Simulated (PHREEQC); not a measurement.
Part of a PHREEQC output (Pitzer model, pitzer.dat) (species under 1e-09 mol/kgw left out):

```
Initial solution 1.

-----------------------------Solution composition------------------------------

	Elements           Molality       Moles

	C(4)              7.400e-03   7.400e-03
	Na                7.400e-03   7.400e-03
	S(6)              4.000e-01   4.000e-01

----------------------------Description of solution----------------------------

                                       pH  =   0.424      Charge balance
                                       pe  =   4.000
    Specific Conductance (µS/cm,  31°C)  = 151183
                        Density (g/cm³)  =   1.01968
                               Volume (L)  =   1.01965
                        Activity of water  =   0.985
                 Ionic strength (mol/kgw)  =   5.582e-01
                       Mass of water (kg)  =   1.000e+00
                 Total alkalinity (eq/kg)  =  -7.926e-01
                       Total CO2 (mol/kg)  =   7.400e-03
                       Temperature (°C)  =  31.00
                  Electrical balance (eq)  =   2.559e-10
 Percent error, 100*(Cat-|An|)/(Cat+|An|)  =   0.00
                               Iterations  =  21
                         Gamma iterations  =   5
                      Osmotic coefficient  =   0.91620
                         Density of water  =   0.99534
                                  Total H  = 1.118050e+02
                                  Total O  = 5.712102e+01

----------------------------Distribution of species----------------------------

                                                    MacInnes  MacInnes
                                MacInnes       Log       Log       Log    mole V
   Species          Molality    Activity  Molality  Activity     Gamma  cm³/mol

   H+              4.717e-01   3.768e-01    -0.326    -0.424    -0.098      0.00
   H2O             5.551e+01   9.855e-01     1.744    -0.006     0.000     18.10
C(4)          7.400e-03
   CO2             7.400e-03   7.481e-03    -2.131    -2.126     0.005     34.72
   HCO3-           1.953e-08   9.502e-09    -7.709    -8.022    -0.313     26.70
Na            7.400e-03
   Na+             7.400e-03   5.631e-03    -2.131    -2.249    -0.119     -0.33
S(6)          4.000e-01
   HSO4-           3.209e-01   2.330e-01    -0.494    -0.633    -0.139     41.29
   SO4-2           7.909e-02   5.484e-03    -1.102    -2.261    -1.159     18.51

------------------------------Saturation indices-------------------------------

  Phase               SI** log IAP   log K(304 K,   1 atm)

  Burkeite        -35.14    -35.91   -0.77  Na6CO3(SO4)2
  CO2(g)           -0.59     -2.13   -1.54  CO2
  H2O(g)           -1.36     -0.01    1.35  H2O
  Mirabilite       -5.83     -6.82   -0.99  Na2SO4:10H2O
  Nahcolite        -9.82    -20.56  -10.74  NaHCO3
  Natron          -21.63    -22.45   -0.82  Na2CO3:10H2O
  Thenardite       -6.43     -6.76   -0.33  Na2SO4
  Trona           -31.58    -42.96  -11.38  Na3H(CO3)2:2H2O

**For a gas, SI = log10(fugacity). Fugacity = pressure * phi / 1 atm.
  For ideal gases, phi = 1.
```

Problem. What share of the S does its main species hold, and what mean charge does dissolved S carry?

Solution. HSO4- holds 80 % of the S; over all its species the charge per S is -1.20.

Precipitation was switched off in this run. Complexes and solids missing from the database can't appear. Rows of some solids may be left out of the saturation table. The pe isn't typed and stays at its default of 4, so the indices of metals, sulfur and redox gases mean little.
